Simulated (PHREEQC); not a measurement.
Part of a PHREEQC output (ion-association model, wateq4f.dat) (species under 1e-09 mol/kgw left out):

```
Initial solution 1.

-----------------------------Solution composition------------------------------

	Elements           Molality       Moles

	Cl                4.800e-03   4.800e-03
	N(5)              2.720e-02   2.720e-02
	Pb                2.400e-03   2.400e-03
	Zn                1.300e-02   1.300e-02

----------------------------Description of solution----------------------------

                                       pH  =   2.994      Charge balance
                                       pe  =   4.000
                        Activity of water  =   0.999
                 Ionic strength (mol/kgw)  =   4.528e-02
                       Mass of water (kg)  =   1.000e+00
                 Total alkalinity (eq/kg)  =  -1.200e-03
                       Temperature (°C)  =  75.00
                  Electrical balance (eq)  =   2.835e-15
 Percent error, 100*(Cat-|An|)/(Cat+|An|)  =   0.00
                               Iterations  =  14
                                  Total H  = 1.110136e+02
                                  Total O  = 5.558782e+01

----------------------------Distribution of species----------------------------

                                               Log       Log       Log    mole V
   Species          Molality    Activity  Molality  Activity     Gamma  cm³/mol

   H+              1.200e-03   1.015e-03    -2.921    -2.994    -0.073      0.00
   H2O             5.551e+01   9.992e-01     1.744    -0.000     0.000     18.48
Cl            4.800e-03
   Cl-             4.033e-03   3.238e-03    -2.394    -2.490    -0.095     (0)
   ZnCl+           4.146e-04   3.344e-04    -3.382    -3.476    -0.093     (0)
   PbCl+           3.481e-04   2.820e-04    -3.458    -3.550    -0.091     (0)
   ZnCl2           1.333e-06   1.347e-06    -5.875    -5.871     0.005     (0)
   PbCl2           6.437e-07   6.505e-07    -6.191    -6.187     0.005     (0)
   ZnCl3-          7.846e-09   6.329e-09    -8.105    -8.199    -0.093     (0)
   PbCl3-          2.690e-09   2.179e-09    -8.570    -8.662    -0.091     (0)
N(5)          2.720e-02
   NO3-            2.690e-02   2.143e-02    -1.570    -1.669    -0.099     (0)
   PbNO3+          2.959e-04   2.398e-04    -3.529    -3.620    -0.091     (0)
Pb            2.400e-03
   Pb+2            1.755e-03   7.566e-04    -2.756    -3.121    -0.366     (0)
   PbCl+           3.481e-04   2.820e-04    -3.458    -3.550    -0.091     (0)
   PbNO3+          2.959e-04   2.398e-04    -3.529    -3.620    -0.091     (0)
   PbCl2           6.437e-07   6.505e-07    -6.191    -6.187     0.005     (0)
   PbOH+           1.793e-08   1.453e-08    -7.746    -7.838    -0.091     (0)
   PbCl3-          2.690e-09   2.179e-09    -8.570    -8.662    -0.091     (0)
   Pb2OH+3         1.635e-09   2.461e-10    -8.787    -9.609    -0.822     (0)
Zn            1.300e-02
   Zn+2            1.258e-02   5.807e-03    -1.900    -2.236    -0.336     (0)
   ZnCl+           4.146e-04   3.344e-04    -3.382    -3.476    -0.093     (0)
   ZnCl2           1.333e-06   1.347e-06    -5.875    -5.871     0.005     (0)
   ZnOH+           1.992e-07   1.614e-07    -6.701    -6.792    -0.091     (0)
   ZnCl3-          7.846e-09   6.329e-09    -8.105    -8.199    -0.093     (0)

------------------------------Saturation indices-------------------------------

  Phase               SI** log IAP   log K(348 K,   1 atm)

  Cotunnite        -3.92     -8.10   -4.18  PbCl2
  H2(g)           -13.99    -17.32   -3.34  H2
  H2O(g)           -0.40     -0.00    0.40  H2O
  Litharge         -8.13      2.87   11.00  PbO
  Massicot         -8.28      2.87   11.14  PbO
  Minium          -40.29     22.58   62.87  Pb3O4
  O2(g)           -40.82    -43.92   -3.10  O2
  Pb(OH)2          -3.81      2.87    6.68  Pb(OH)2
  Pb2O(OH)2       -20.47      5.73   26.20  PbO:Pb(OH)2
  Pb2O3           -41.32     19.72   61.04  Pb2O3
  PbMetal         -15.43    -11.12    4.31  Pb
  PbO:0.3H2O      -10.11      2.87   12.98  PbO:0.33H2O
  Plattnerite     -25.00     16.85   41.85  PbO2
  Zincite(c)       -5.09      3.75    8.84  ZnO
  Zn(NO3)2:6H2O    -9.60     -5.58    4.02  Zn(NO3)2:6H2O
  Zn(OH)2-a        -8.70      3.75   12.45  Zn(OH)2
  Zn(OH)2-b        -8.00      3.75   11.75  Zn(OH)2
  Zn(OH)2-c        -8.45      3.75   12.20  Zn(OH)2
  Zn(OH)2-e        -7.75      3.75   11.50  Zn(OH)2
  Zn(OH)2-g        -7.96      3.75   11.71  Zn(OH)2
  Zn2(OH)3Cl      -13.18      2.02   15.20  Zn2(OH)3Cl
  Zn5(OH)8Cl2     -30.71      7.79   38.50  Zn5(OH)8Cl2
  ZnCl2           -12.41     -7.22    5.19  ZnCl2
  ZnMetal         -32.12    -10.24   21.89  Zn
  ZnO(a)           -7.56      3.75   11.31  ZnO

**For a gas, SI = log10(fugacity). Fugacity = pressure * phi / 1 atm.
  For ideal gases, phi = 1.
```

Problem. What share of the N does its main species hold, and what mean charge does dissolved N carry?

Solution. NO3- holds 99 % of the N; over all its species the charge per N is -0.98.

No solid was allowed to form. Species that the database lacks are ignored. Away from 25 °C the constants follow the database's enthalpies or fits; those with neither stay at their 25 °C values. Rows of some solids may be left out of the saturation table. The pe isn't typed and stays at its default of 4, so the indices of metals, sulfur and redox gases mean little. Solids whose constants lack an enthalpy keep their 25 °C log K in the table.
